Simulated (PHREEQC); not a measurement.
PHREEQC input (Pitzer model, pitzer.dat):

```
SOLUTION 1
  temp 25
  units mol/kgw
  pH 7 charge
  Cl 11.654
  K 3.1
  Ca 4.2
  Mg 0.077
END
```

Output (species under 1e-08 mol/kgw left out):

```
Initial solution 1.

-----------------------------Solution composition------------------------------

	Elements           Molality       Moles

	Ca                4.200e+00   4.200e+00
	Cl                1.165e+01   1.165e+01
	K                 3.100e+00   3.100e+00
	Mg                7.700e-02   7.700e-02

----------------------------Description of solution----------------------------

                                       pH  =   4.286      Charge balance
                                       pe  =   4.000
    Specific Conductance (µS/cm,  25°C)  = 173531
                        Density (g/cm³)  =   1.35886
                               Volume (L)  =   1.25442
                        Activity of water  =   0.517
                 Ionic strength (mol/kgw)  =   1.593e+01
                       Mass of water (kg)  =   1.000e+00
                 Total alkalinity (eq/kg)  =   4.688e-15
                       Temperature (°C)  =  25.00
                  Electrical balance (eq)  =   2.228e-13
 Percent error, 100*(Cat-|An|)/(Cat+|An|)  =   0.00
                               Iterations  =  16
                         Gamma iterations  =   7
                      Osmotic coefficient  =   1.92541
                         Density of water  =   0.99704
                                  Total H  = 1.110124e+02
                                  Total O  = 5.550622e+01

----------------------------Distribution of species----------------------------

                                                    MacInnes  MacInnes
                                MacInnes       Log       Log       Log    mole V
   Species          Molality    Activity  Molality  Activity     Gamma  cm³/mol

   H+              1.094e-06   5.180e-05    -5.961    -4.286     1.675      0.00
   OH-             5.797e-08   1.010e-10    -7.237    -9.996    -2.759     16.99
   H2O             5.551e+01   5.168e-01     1.744    -0.287     0.000     18.07
Ca            4.200e+00
   Ca+2            4.200e+00   3.058e+02     0.623     2.485     1.862    -10.58
Cl            1.165e+01
   Cl-             1.165e+01   1.082e+01     1.066     1.034    -0.032     21.12
K             3.100e+00
   K+              3.100e+00   2.084e+00     0.491     0.319    -0.173     16.40
Mg            7.700e-02
   Mg+2            7.700e-02   1.687e+01    -1.114     1.227     2.341    -13.57
   MgOH+           1.036e-06   2.613e-07    -5.985    -6.583    -0.598     (0)

------------------------------Saturation indices-------------------------------

  Phase               SI** log IAP   log K(298 K,   1 atm)

  Bischofite       -3.02      1.58    4.59  MgCl2:6H2O
  Brucite          -7.88    -18.76  -10.88  Mg(OH)2
  Carnallite       -1.50      2.93    4.42  KMgCl3:6H2O
  H2O(g)           -1.79     -0.29    1.50  H2O
  MgCl2_2H2O      -11.83      2.72   14.56  MgCl2:2H2O
  MgCl2_4H2O       -4.83      2.15    6.98  MgCl2:4H2O
  Portlandite     -12.32    -17.51   -5.19  Ca(OH)2
  Sylvite           0.45      1.35    0.90  KCl

**For a gas, SI = log10(fugacity). Fugacity = pressure * phi / 1 atm.
  For ideal gases, phi = 1.
```

No solid was allowed to form. The solution is supersaturated, for example in Sylvite, so a real one may precipitate; this is no full list. Rows of some solids may be left out of the saturation table. The pe isn't typed and stays at its default of 4, so the indices of metals, sulfur and redox gases mean little.
